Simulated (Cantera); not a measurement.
A perfectly stirred reactor is fed with 5.30 % CH4, 2.76 % H2, 19.3 % O2, 72.6 % N2, at 300 Torr; it is adiabatic with a 600 K inlet, and is followed from long to short residence time, starting on the burning branch (τ in s: 0.39, 0.14, 0.05, 0.018, 0.0063, 0.0023, 0.0008, 0.00029, 0.0001, 3.6e-05, 1.3e-05, 4.6e-06).

Cantera simulation using GRI-Mech 3.0 (53 species, 325 reactions); the numbers are that mechanism's predictions, not measurements.

Question: Predict: blow-out, bracketed by the residence times tried; x(CH4) at τ = 0.390 s; x(H2) at τ = 0.390 s; x(O2) at τ = 0.390 s; x(H2O2) at τ = 0.390 s; x(CH4) at τ = 0.800 ms; x(H2) at τ = 0.800 ms; x(O2) at τ = 0.800 ms; x(H2O2) at τ = 0.800 ms; x(CH2CO) at τ = 0.800 ms.

Answer: 
| Property | Value |
|---|---|
| blow-out, bracketed by the residence times tried | burning at 0.290 ms, out at 0.100 ms |
| x(CH4) at τ = 0.390 s | 2.60e-6 |
| x(H2) at τ = 0.390 s | 0.000276 |
| x(O2) at τ = 0.390 s | 0.0742 |
| x(H2O2) at τ = 0.390 s | 4.13e-8 |
| x(CH4) at τ = 0.800 ms | 0.000214 |
| x(H2) at τ = 0.800 ms | 0.00566 |
| x(O2) at τ = 0.800 ms | 0.0785 |
| x(H2O2) at τ = 0.800 ms | 3.54e-7 |
| x(CH2CO) at τ = 0.800 ms | 2.24e-8 |
